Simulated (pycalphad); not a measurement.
Computed with pycalphad from the COST 507 light-alloy database (1999), at 1 atm. The database dates from 1999; later assessments differ in places, in temperatures and in the compounds included. Not assessed as a whole: an extrapolation from subsystems, which can miss ternary compounds. Phase fractions are per mole of atoms. Diffusion is slow at the low end, where real alloys seldom reach equilibrium.

### Question
Give the equilibrium state of Ti-1.09Si-11.44Mn (at.%) at 327 °C.

### Answer
```
T = 600.00 K, P = 101325 Pa, N = 1 mol of atoms
G = -25356 J/mol, H = 4835 J/mol, S = 50.32 J/(mol K)  (SER reference)
chemical potentials (J/mol): Ti -21573, Si -211879, Mn -36507
phase             fraction      x(Ti)      x(Si)      x(Mn)
HCP_A3              0.7368     0.9966     0.0029   0.000497
ALPHA_TIMN          0.2281     0.5000       none     0.5000
SITI3               0.0352     0.7500     0.2500       none
```

### Question
Give the equilibrium state of Ti-1.09Si-11.44Mn (at.%) at 677 °C.

### Answer
BCC_A2, fraction 0.983, with 0.67 Si, 11.6 Mn at.%; SITI3, fraction 0.017, with 25.0 Si, no Mn at.%.

Database names, with the compositions (at.%) that they take in these runs: SITI3: Ti 75 Si 25; ALPHA_TIMN: Ti 50 Mn 50. BCC_A2 is bcc; HCP_A3 is hcp. An entry "none" or "no" means that the model of the phase leaves that element out.
